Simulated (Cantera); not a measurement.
Input (Python, Cantera) and output of one run.

```python
import numpy as np
import cantera as ct

gas_names = """
    O2 CL2
""".split()
cond_names = """
    Mg(L) MgCL2(L) MgO(s)
""".split()


# ... load() reads the species with a 1 bar reference pressure and builds the phases ...
species = {s.name: s for s in load("nasa_gas.yaml", gas_names) + load("nasa_condensed.yaml", cond_names)}
T = 1300
g = {n: (s.thermo.h(T) - T * s.thermo.s(T)) / (ct.gas_constant * T * np.log(10)) for n, s in species.items()}
valid = cond_names  # the entries whose range holds T


def stable(la, lb):
    # potentials (over RT ln 10) of the two non-metals from log10 p(O2) and log10 p(CL2) in bar
    mu = {}
    mu["O"] = (g["O2"] + la) / 2
    mu["Cl"] = (g["CL2"] + lb) / 2
    cost = {}
    for n in valid:
        c = species[n].composition
        cost[n] = (g[n] - sum(c.get(e, 0) * m for e, m in mu.items())) / c["Mg"]
    return min(cost, key=cost.get)


results = []
for lb in [1, -1.4, -3.7, -6.1, -8.4, -10.8, -13.1, -15.5, -17.9, -20.2, -22.6, -24.9, -27.3, -29.6, -32]:
    row = [stable(la, lb) for la in [-18, -16.6, -15.2, -13.8, -12.5, -11.1, -9.7, -8.3, -6.9, -5.5, -4.2, -2.8, -1.4, 0]]
    results.append(row)
    print(f"{lb:6.1f}  " + " ".join(f"{valid.index(n):x}" for n in row))
print("key: " + ", ".join(f"{i:x} {n}" for i, n in enumerate(valid)))
```

It prints:

```
   1.0  1 1 1 1 1 1 1 1 1 1 1 1 1 1
  -1.4  1 1 1 1 1 1 1 1 1 1 1 2 2 2
  -3.7  1 1 1 1 1 1 1 1 2 2 2 2 2 2
  -6.1  1 1 1 1 2 2 2 2 2 2 2 2 2 2
  -8.4  1 2 2 2 2 2 2 2 2 2 2 2 2 2
 -10.8  2 2 2 2 2 2 2 2 2 2 2 2 2 2
 -13.1  2 2 2 2 2 2 2 2 2 2 2 2 2 2
 -15.5  2 2 2 2 2 2 2 2 2 2 2 2 2 2
 -17.9  2 2 2 2 2 2 2 2 2 2 2 2 2 2
 -20.2  2 2 2 2 2 2 2 2 2 2 2 2 2 2
 -22.6  2 2 2 2 2 2 2 2 2 2 2 2 2 2
 -24.9  2 2 2 2 2 2 2 2 2 2 2 2 2 2
 -27.3  2 2 2 2 2 2 2 2 2 2 2 2 2 2
 -29.6  2 2 2 2 2 2 2 2 2 2 2 2 2 2
 -32.0  2 2 2 2 2 2 2 2 2 2 2 2 2 2
key: 0 Mg(L), 1 MgCL2(L), 2 MgO(s)
```

Standard-state values (1 bar) from the NASA 1993 polynomials, evaluated with Cantera. Not in the tables: oxide halides.
